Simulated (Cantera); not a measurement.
Charge: 1 mol acetone, 1.8 mol H2, 0.35 mol N2, 0.49 mol CO2, equilibrated at 10.0 mbar.

Equilibrium computed with Cantera from the NASA thermochemical tables; the gas is ideal and each condensed phase is pure. Candidate condensed phases: C, C6H6, C7H8, C8H18, H2O; 136 gas species. The feed counts by its element totals alone. The numbers say what is thermodynamically allowed, not how fast it happens. All values below are at 2873 K.

Base state: H 0.501, H2 0.227, CO 0.205, N2 0.0275, HCN 0.0126, C2H2 (acetylene) 0.00961, C3 0.00757, C2H 0.00301 (mole fractions); condensed: C(graphite).

Q: What changes in the equilibrium state with this change: CO2 from 0.49 to 0.12 mol?

A: 
| species | before | after |
|---|---|---|
| H | 0.501 | 0.531 |
| H2 | 0.227 | 0.256 |
| CO | 0.205 | 0.140 |
| C2H2 (acetylene) | 0.00961 | 0.0108 |
| HCN | 0.0126 | 0.0139 |
| N2 | 0.0275 | 0.0300 |
| C4H2 | 0.000169 | 0.000191 |
| C2H2 (vinylidene) | 2.23e-5 | 2.51e-5 |
| HNC | 0.00214 | 0.00237 |
| C2N2 | 1.50e-5 | 1.63e-5 |
| C(graphite), mol | 0.838 | 1.22 |
